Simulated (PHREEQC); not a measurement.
Part of a PHREEQC output (ion-association model, phreeqc.dat) (species under 1e-09 mol/kgw left out):

```
Initial solution 1.

-----------------------------Solution composition------------------------------

	Elements           Molality       Moles

	F                 2.300e-01   2.300e-01
	S(6)              2.500e-01   2.500e-01

----------------------------Description of solution----------------------------

                                       pH  =   0.657      Charge balance
                                       pe  =   4.000
    Specific Conductance (µS/cm,  25°C)  = 85500
                        Density (g/cm³)  =   1.01364
                               Volume (L)  =   1.01527
                        Activity of water  =   0.987
                 Ionic strength (mol/kgw)  =   3.128e-01
                       Mass of water (kg)  =   1.000e+00
                 Total alkalinity (eq/kg)  =  -7.300e-01
                       Temperature (°C)  =  25.00
                  Electrical balance (eq)  =   3.293e-11
 Percent error, 100*(Cat-|An|)/(Cat+|An|)  =   0.00
                               Iterations  =   9
                                  Total H  = 1.117424e+02
                                  Total O  = 5.650622e+01

----------------------------Distribution of species----------------------------

                                               Log       Log       Log    mole V
   Species          Molality    Activity  Molality  Activity     Gamma  cm³/mol

   H+              2.824e-01   2.205e-01    -0.549    -0.657    -0.108      0.00
   H2O             5.551e+01   9.871e-01     1.744    -0.006     0.000     18.07
F             2.300e-01
   HF              2.270e-01   2.440e-01    -0.644    -0.613     0.031     12.50
   F-              1.100e-03   7.378e-04    -2.958    -3.132    -0.174     -0.82
   HF2-            9.426e-04   6.906e-04    -3.026    -3.161    -0.135     22.56
S(6)          2.500e-01
   HSO4-           2.196e-01   1.609e-01    -0.658    -0.793    -0.135     40.75
   SO4-2           3.038e-02   7.506e-03    -1.517    -2.125    -0.607     16.50

------------------------------Saturation indices-------------------------------

  Phase               SI** log IAP   log K(298 K,   1 atm)

  H2(g)            -9.36    -12.46   -3.10  H2
  H2O(g)           -1.51     -0.01    1.50  H2O
  O2(g)           -64.57    -67.46   -2.89  O2

**For a gas, SI = log10(fugacity). Fugacity = pressure * phi / 1 atm.
  For ideal gases, phi = 1.
```

What share of the S does its main species hold, and what mean charge does dissolved S carry?

HSO4- holds 88 % of the S; over all its species the charge per S is -1.12.

No solid was allowed to form. Species that the database lacks are ignored. Rows of some solids may be left out of the saturation table. The pe isn't typed and stays at its default of 4, so the indices of metals, sulfur and redox gases mean little.
